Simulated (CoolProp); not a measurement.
A single-stage vapour-compression cycle with the fluid: evaporating at 265.15 K (dew point), condensing at 299.15 K (bubble point), superheat 2 K, subcooling 5 K, compressor efficiency 0.8, no pressure losses. The same conditions are run with several fluids, on thermodynamics alone (safety and materials aside).

The numbers come from the reference Helmholtz-energy equation of state of each fluid (cis-2-butene: Lemmon 2005; C3F8 (R218): Lemmon 2006; R11: Jacobsen 1992; 1-butene: Lemmon 2005; R410A: Lemmon 2003; R134a: Tillner-Roth 1994) in CoolProp. Blends and air are pseudo-pure fits.

```json
[
 {"fluid": "cis-2-butene", "cooling COP": "5.75", "pressure ratio": "3.49", "discharge temperature (K)": "315.5", "refrigerating effect (kJ/kg)": "365", "volumetric capacity (kJ/m³)": "601"},
 {"fluid": "C3F8 (R218)", "cooling COP": "4.90", "pressure ratio": "[?]", "discharge temperature (K)": "299.2", "refrigerating effect (kJ/kg)": "63.4", "volumetric capacity (kJ/m³)": "1910"},
 {"fluid": "R11", "cooling COP": "5.81", "pressure ratio": "3.90", "discharge temperature (K)": "[?]", "refrigerating effect (kJ/kg)": "169", "volumetric capacity (kJ/m³)": "298"},
 {"fluid": "1-butene", "cooling COP": "[?]", "pressure ratio": "[?]", "discharge temperature (K)": "[?]", "refrigerating effect (kJ/kg)": "332", "volumetric capacity (kJ/m³)": "[?]"},
 {"fluid": "R410A", "cooling COP": "5.30", "pressure ratio": "2.77", "discharge temperature (K)": "[?]", "refrigerating effect (kJ/kg)": "188", "volumetric capacity (kJ/m³)": "4350"},
 {"fluid": "R134a", "cooling COP": "5.54", "pressure ratio": "[?]", "discharge temperature (K)": "311.8", "refrigerating effect (kJ/kg)": "167", "volumetric capacity (kJ/m³)": "1790"}
]
```

Some entries are withheld; supply them.


- C3F8 (R218), pressure ratio: 2.81
- R11, discharge temperature (K): 319.8
- 1-butene, cooling COP: 5.69
- 1-butene, pressure ratio: 3.23
- 1-butene, discharge temperature (K): 310.9
- 1-butene, volumetric capacity (kJ/m³): 828
- R410A, discharge temperature (K): 323.0
- R134a, pressure ratio: 3.16

The compression ends wet for: C3F8 (R218).
